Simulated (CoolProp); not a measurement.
A single-stage vapour-compression cycle with R1234ze(Z): evaporating at 323.15 K (dew point), condensing at 379.15 K (bubble point), superheat 0 K, subcooling 5 K, compressor efficiency 0.75, no pressure losses. Each further row changes one setting.

Values from CoolProp's reference Helmholtz-energy equation of state, Akasaka 2019.

```tsv
case	cooling COP	pressure ratio	discharge temperature (K)	refrigerating effect (kJ/kg)	volumetric capacity (kJ/m³)
as stated	3.15	3.92	383.8	115	2180
evaporating temperature 328.15 K	3.61	3.40	383.2	118	2580
condensing temperature 374.15 K	3.62	3.53	378.5	123	2330
subcooling 10 K	3.36	3.92	383.8	123	2330
superheat 10 K	3.23	3.92	392.9	125	2260
compressor efficiency 0.65	2.73	3.92	388.0	115	2180
```
